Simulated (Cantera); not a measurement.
Reactions in the system C-O-Ti

Standard-state values (1 bar) from the NASA 1993 polynomials, evaluated with Cantera. Values are per mole of reaction as written; species without (g) are pure solids or liquids, kept so even where they would boil at 1 bar. TiC, TiO: taken at fixed stoichiometry.

6 TiO(g) + O₃(g) → 3 Ti₂O₃

```json
[
 {"T (K)": "300", "ΔH° (kJ)": "-5030.5", "ΔS° (J/K)": "-1406.9", "ΔG° (kJ)": "-4608.5", "log10 K": "802.39", "condensed phases": "Ti₂O₃(s)"},
 {"T (K)": "2073", "ΔH° (kJ)": "-4758.8", "ΔS° (J/K)": "-1129.1", "ΔG° (kJ)": "-2418.1", "log10 K": "60.93", "condensed phases": "Ti₂O₃(s)"},
 {"T (K)": "2223", "ΔH° (kJ)": "-4420.6", "ΔS° (J/K)": "-969.4", "ΔG° (kJ)": "-2265.7", "log10 K": "53.24", "condensed phases": "Ti₂O₃(l)"},
 {"T (K)": "2373", "ΔH° (kJ)": "-4396.4", "ΔS° (J/K)": "-958.9", "ΔG° (kJ)": "-2121.1", "log10 K": "46.69", "condensed phases": "Ti₂O₃(l)"},
 {"T (K)": "2523", "ΔH° (kJ)": "-4373.0", "ΔS° (J/K)": "-949.3", "ΔG° (kJ)": "-1978.0", "log10 K": "40.95", "condensed phases": "Ti₂O₃(l)"},
 {"T (K)": "2673", "ΔH° (kJ)": "-4350.4", "ΔS° (J/K)": "-940.6", "ΔG° (kJ)": "-1836.2", "log10 K": "35.88", "condensed phases": "Ti₂O₃(l)"}
]
```

2 Ti₂O₃ + 3 C → 4 Ti + 3 CO₂(g)

| T (K) | ΔH° (kJ) | ΔS° (J/K) | ΔG° (kJ) | log10 K | condensed phases |
|---|---|---|---|---|---|
| 300 | 1861.1 | 591.9 | 1683.5 | -293.12 | Ti₂O₃(s), C(graphite), Ti(α) |
| 2073 | 1832.0 | 523.0 | 747.8 | -18.84 | Ti₂O₃(s), C(graphite), Ti(l) |
| 2223 | 1620.0 | 422.8 | 680.1 | -15.98 | Ti₂O₃(l), C(graphite), Ti(l) |
| 2373 | 1617.0 | 421.5 | 616.8 | -13.58 | Ti₂O₃(l), C(graphite), Ti(l) |
| 2523 | 1614.0 | 420.3 | 553.6 | -11.46 | Ti₂O₃(l), C(graphite), Ti(l) |
| 2673 | 1611.1 | 419.2 | 490.7 | -9.59 | Ti₂O₃(l), C(graphite), Ti(l) |

TiO₂ + C → TiO + CO(g)

```csv
T (K),ΔH° (kJ),ΔS° (J/K),ΔG° (kJ),log10 K,condensed phases
300,291.6,176.4,238.6,-41.55,"TiO₂(rutile), C(graphite), TiO(s)"
2073,337.4,198.1,-73.2,1.84,"TiO₂(rutile), C(graphite), TiO(l)"
2223,268.3,165.7,-100.0,2.35,"TiO₂(l), C(graphite), TiO(l)"
2373,265.0,164.2,-124.7,2.74,"TiO₂(l), C(graphite), TiO(l)"
2523,261.6,162.8,-149.2,3.09,"TiO₂(l), C(graphite), TiO(l)"
2673,258.2,161.5,-173.6,3.39,"TiO₂(l), C(graphite), TiO(l)"
```

4 TiO + CO₂(g) → 3 TiO₂ + TiC

| T (K) | ΔH° (kJ) | ΔS° (J/K) | ΔG° (kJ) | log10 K | condensed phases |
|---|---|---|---|---|---|
| 300 | -454.2 | -177.8 | -400.9 | 69.79 | TiO(s), TiO₂(rutile), TiC(s) |
| 2073 | -685.0 | -300.0 | -63.2 | 1.59 | TiO(l), TiO₂(rutile), TiC(s) |
| 2223 | -482.9 | -205.1 | -27.0 | 0.63 | TiO(l), TiO₂(l), TiC(s) |
| 2373 | -477.7 | -202.8 | 3.6 | -0.08 | TiO(l), TiO₂(l), TiC(s) |
| 2523 | -472.3 | -200.6 | 33.9 | -0.70 | TiO(l), TiO₂(l), TiC(s) |
| 2673 | -466.8 | -198.5 | 63.8 | -1.25 | TiO(l), TiO₂(l), TiC(s) |
